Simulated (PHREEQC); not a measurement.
# Cooling-tower water: an equilibrium model

A made-up water analysis in mg/L, 22 °C, pH 7.49, pe 1:

| constituent | mg/L |
|---|---|
| Na | 135 |
| K | 121 |
| Ca | 85.4 |
| Mg | 18 |
| Cl | 183 |
| S(6) as SO4 | 396 |
| Alkalinity as HCO3 | 273 |
| Li | 0.149 |
| Si as SiO2 | 1.33 |

Valence states are taken as typed.

The numbers come from PHREEQC with the ion-association model, phreeqc.dat.

Task: Give the saturation index SI = log(IAP/K) of Gypsum (CaSO4:2H2O), SiO2(a) (SiO2), Quartz (SiO2), before anything precipitates. Which could form?

Result: Gypsum -1.11; SiO2(a) -1.92; Quartz -0.63. All of them are undersaturated. (pH 7.49.)
